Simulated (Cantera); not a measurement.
**Dilute partial oxidation**

An isothermal, constant-pressure homogeneous reactor starts with 0.553 % C2H6, 0.296 % O2, 98.8 % N2, 0.346 % H2, at 1000 K and 0.987 atm.

Detailed kinetics in Cantera: GRI-Mech 3.0 (53 species, 325 reactions). GRI-Mech 3.0 stops at C3 and has no aromatics, soot or wall deposition, so with more carbon than oxygen in the feed, carbon stays in small species such as C2H2 where larger ones or solid carbon would form.

```csv
t (s),x C2H6,x O2,x CH2O,x N2O,x H2O2,x O
0.000900,0.00553,0.00296,1.21e-11,<1e-12,1.30e-12,1.03e-12
0.00419,0.00553,0.00296,3.74e-10,<1e-12,1.36e-10,2.38e-12
0.0195,0.00553,0.00296,1.04e-8,<1e-12,5.45e-9,3.07e-12
0.0911,0.00553,0.00296,1.89e-7,1.13e-11,1.47e-7,1.06e-11
0.424,0.00512,0.00287,4.12e-6,2.75e-10,4.05e-6,2.66e-10
1.98,0.000172,3.20e-5,6.39e-6,1.32e-9,4.47e-9,7.90e-11
9.21,8.48e-5,1.25e-6,2.40e-7,1.26e-9,5.07e-11,<1e-12
42.9,6.56e-5,1.28e-8,2.55e-9,1.08e-9,<1e-12,<1e-12
200,5.98e-5,<1e-12,2.72e-11,5.36e-10,<1e-12,<1e-12
```
x: mole fraction; the columns are a selection and need not sum to one.

Equilibrium at this temperature and pressure: C2H6 3.70e-7, O2 <1e-12, CH2O 3.33e-11, N2O <1e-12, H2O2 <1e-12, O <1e-12 (gas phase only).
